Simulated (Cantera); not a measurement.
What does this Cantera script print?

```python
import numpy as np
import cantera as ct

gas_names = """
    Pb O O3 N2O N NO PbO
""".split()
cond_names = """
    PbO(rd) PbO(yw) PbO(L)
""".split()


# ... load() reads the species with a 1 bar reference pressure and builds the phases ...
species = {s.name: s for s in load("nasa_gas.yaml", gas_names) + load("nasa_condensed.yaml", cond_names)}
# Each term lists the table entries of one substance; the one whose range holds T is used.
reactions = {
    'PbO = Pb(g) + O(g)':
        [(-1, ['PbO(rd)', 'PbO(yw)', 'PbO(L)']), (1, ['Pb']), (1, ['O'])],
    '3 PbO = O3(g) + 3 Pb(g)':
        [(-3, ['PbO(rd)', 'PbO(yw)', 'PbO(L)']), (1, ['O3']), (3, ['Pb'])],
    'Pb(g) + N2O(g) = 2 N(g) + PbO':
        [(-1, ['Pb']), (-1, ['N2O']), (2, ['N']), (1, ['PbO(rd)', 'PbO(yw)', 'PbO(L)'])],
    'Pb(g) + 2 NO(g) = PbO(g) + N2O(g)':
        [(-1, ['Pb']), (-2, ['NO']), (1, ['PbO']), (1, ['N2O'])],
}


def pick(names, T):
    return next(species[n] for n in names if species[n].thermo.min_temp <= T <= species[n].thermo.max_temp)


results = []
for label, terms in reactions.items():
    print(label)
    print("     T/K   dH/kJ  dS/(J/K)   dG/kJ   log10 K")
    for T in [1725, 1775, 1825, 1875, 1925, 1975, 2025, 2075]:
        used = [(nu, pick(names, T)) for nu, names in terms]
        dH = sum(nu * s.thermo.h(T) for nu, s in used) / 1e6
        dS = sum(nu * s.thermo.s(T) for nu, s in used) / 1e3
        dG = dH - T * dS / 1e3
        logK = -dG * 1e6 / (ct.gas_constant * T * np.log(10))
        results.append((label, T, dH, dS, dG, logK, [s.name for _, s in used]))
        print(f"{T:8g} {dH:8.1f} {dS:8.1f} {dG:8.1f} {logK:8.2f}")
```

It prints:

```
PbO = Pb(g) + O(g)
     T/K   dH/kJ  dS/(J/K)   dG/kJ   log10 K
    1725    614.0    222.8    229.6    -6.95
    1775    612.9    222.2    218.5    -6.43
    1825    611.9    221.7    207.4    -5.93
    1875    610.9    221.1    196.3    -5.47
    1925    609.9    220.6    185.2    -5.03
    1975    608.9    220.1    174.2    -4.61
    2025    607.9    219.6    163.2    -4.21
    2075    607.0    219.1    152.3    -3.83
3 PbO = O3(g) + 3 Pb(g)
     T/K   dH/kJ  dS/(J/K)   dG/kJ   log10 K
    1725   1223.3    403.0    528.2   -15.99
    1775   1220.2    401.2    508.1   -14.95
    1825   1217.1    399.5    488.1   -13.97
    1875   1214.2    397.9    468.1   -13.04
    1925   1211.4    396.4    448.3   -12.16
    1975   1208.7    395.1    428.5   -11.33
    2025   1206.2    393.8    408.8   -10.54
    2075   1203.7    392.6    389.1    -9.79
Pb(g) + N2O(g) = 2 N(g) + PbO
     T/K   dH/kJ  dS/(J/K)   dG/kJ   log10 K
    1725    512.0     46.4    431.9   -13.08
    1775    513.2     47.1    429.6   -12.64
    1825    514.3     47.7    427.2   -12.23
    1875    515.4     48.3    424.8   -11.83
    1925    516.5     48.9    422.4   -11.46
    1975    517.5     49.4    419.9   -11.11
    2025    518.6     49.9    417.4   -10.77
    2075    519.5     50.4    414.9   -10.44
Pb(g) + 2 NO(g) = PbO(g) + N2O(g)
     T/K   dH/kJ  dS/(J/K)   dG/kJ   log10 K
    1725   -223.1   -136.0     11.5    -0.35
    1775   -223.0   -135.9     18.3    -0.54
    1825   -222.9   -135.8     25.1    -0.72
    1875   -222.8   -135.8     31.9    -0.89
    1925   -222.7   -135.8     38.6    -1.05
    1975   -222.7   -135.7     45.4    -1.20
    2025   -222.6   -135.7     52.2    -1.35
    2075   -222.6   -135.7     59.0    -1.49
```

Standard-state values (1 bar) from the NASA 1993 polynomials, evaluated with Cantera. Condensed species are held in their standard states even where they would react or evaporate.
